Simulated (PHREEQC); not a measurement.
Part of a PHREEQC output (ion-association model, phreeqc.dat) (species under 1e-09 mol/kgw left out):

```
Initial solution 1.

-----------------------------Solution composition------------------------------

	Elements           Molality       Moles

	Cl                2.700e-02   2.700e-02
	F                 2.380e-01   2.380e-01
	N(-3)             6.900e-02   6.900e-02
	Na                1.800e-02   1.800e-02

----------------------------Description of solution----------------------------

                                       pH  =   2.533      Charge balance
                                       pe  =   4.000
    Specific Conductance (µS/cm,  33°C)  = 11422
                        Density (g/cm³)  =   0.99782
                               Volume (L)  =   1.00952
                        Activity of water  =   0.994
                 Ionic strength (mol/kgw)  =   9.031e-02
                       Mass of water (kg)  =   1.000e+00
                 Total alkalinity (eq/kg)  =  -1.780e-01
                       Temperature (°C)  =  33.00
                  Electrical balance (eq)  =   7.843e-11
 Percent error, 100*(Cat-|An|)/(Cat+|An|)  =   0.00
                               Iterations  =   8
                                  Total H  = 1.114664e+02
                                  Total O  = 5.550622e+01

----------------------------Distribution of species----------------------------

                                               Log       Log       Log    mole V
   Species          Molality    Activity  Molality  Activity     Gamma  cm³/mol

   H+              3.545e-03   2.934e-03    -2.450    -2.533    -0.082      0.00
   H2O             5.551e+01   9.944e-01     1.744    -0.002     0.000     18.11
Cl            2.700e-02
   Cl-             2.700e-02   2.082e-02    -1.569    -1.681    -0.113     18.50
F             2.380e-01
   HF              1.505e-01   1.537e-01    -0.822    -0.813     0.009     12.83
   F-              3.936e-02   3.017e-02    -1.405    -1.520    -0.115     -1.02
   HF2-            2.395e-02   1.878e-02    -1.621    -1.726    -0.106     22.62
   NaF             2.381e-04   2.431e-04    -3.623    -3.614     0.009      7.53
N(-3)         6.900e-02
   NH4+            6.900e-02   5.179e-02    -1.161    -1.286    -0.125     18.36
   NH3             1.707e-08   1.743e-08    -7.768    -7.759     0.009     24.67
Na            1.800e-02
   Na+             1.776e-02   1.400e-02    -1.751    -1.854    -0.103     -0.75
   NaF             2.381e-04   2.431e-04    -3.623    -3.614     0.009      7.53

------------------------------Saturation indices-------------------------------

  Phase               SI** log IAP   log K(306 K,   1 atm)

  H2(g)           -13.13    -16.25   -3.12  H2
  H2O(g)           -1.31     -0.00    1.30  H2O
  Halite           -5.11     -3.54    1.58  NaCl
  NH3(g)           -9.39     -7.76    1.63  NH3
  O2(g)           -54.43    -57.37   -2.95  O2

**For a gas, SI = log10(fugacity). Fugacity = pressure * phi / 1 atm.
  For ideal gases, phi = 1.
```

Question: What share of the F does its main species hold, and what mean charge does dissolved F carry?

Answer: HF holds 63 % of the F; over all its species the charge per F is -0.27.

No solid was allowed to form. Rows of some solids may be left out of the saturation table. The pe isn't typed and stays at its default of 4, so the indices of metals, sulfur and redox gases mean little. The printed conductance leaves out ions that have no diffusion coefficient in the database. Solids whose constants lack an enthalpy keep their 25 °C log K in the table.
